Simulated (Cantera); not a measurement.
Charge: 1 mol CH2F2, 0.082 mol HCl, equilibrated at 3423 K and 1.40 mbar.

These are equilibrium values from Cantera (NASA tables, ideal gas, pure condensed phases), not measurements of a reactor. Candidate condensed phases: C, C6H6, C7H8, C8H18; 118 gas species. Equilibrium is a limit: real reactors are often held back by kinetics, nucleation or transport.

Base state: H 0.384, F 0.359, C 0.133, HF 0.0653, Cl 0.0177, C2 0.0148, C3 0.0146, CF 0.00966 (mole fractions); condensed: gas only.

What changes in the equilibrium state with this change: CH2F2 replaced by CHF3?


| species | before | after |
|---|---|---|
| F | 0.359 | 0.578 |
| H | 0.384 | 0.182 |
| C | 0.133 | 0.130 |
| HF | 0.0653 | 0.0496 |
| CF | 0.00966 | 0.0152 |
| C3 | 0.0146 | 0.0135 |
| C2 | 0.0148 | 0.0141 |
| Cl | 0.0177 | 0.0175 |
| H2 | 0.000848 | 0.000189 |
| CF2 | 1.89e-5 | 4.78e-5 |

What changes in the equilibrium state with this change: pressure from 1.40 mbar to 3.50 mbar?


```tsv
species	before	after
H	0.384	0.357
F	0.359	0.326
HF	0.0653	0.137
C	0.133	0.0930
C3	0.0146	0.0310
CF	0.00966	0.0153
C2	0.0148	0.0180
Cl	0.0177	0.0195
C2H2 (acetylene)	1.82e-6	1.19e-5
C5	9.69e-6	6.27e-5
```
